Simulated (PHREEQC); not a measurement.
Predominance of As at 25 °C: total As 0.0005 mol/kgw, in an inert sodium salt; pH is set by adding NaOH or an inert acid, and the ionic strength runs from 0.10 to 0.25 mol/kgw over the map. No CO2 enters from the air. The second axis is pe, inside the stability field of water, with full redox equilibrium. The run lets Arsenolite, As_native precipitate or redissolve, and no other solid.  Each point names the form that holds most of the As.

Computed with PHREEQC (ion-association model, wateq4f.dat).

Problem. At pe = 5, how does the predominant form change with pH (grid from 1 to 13, step 1)?

Solution. H3AsO3 (aq) at pH 1 to 3; H2AsO4- at pH 4 to 6; HAsO4-2 at pH 7 to 11; AsO4-3 at pH 12 to 13.

Problem. At pe = -9, how does the predominant form change with pH (grid from 10 to 13, step 1)?

Solution. As_native (solid) at pH 10 to 11; H2AsO3- at pH 12; AsO4-3 at pH 13.

Phases and species missing from the database can't appear, and slow reactions may keep a real system off this map.
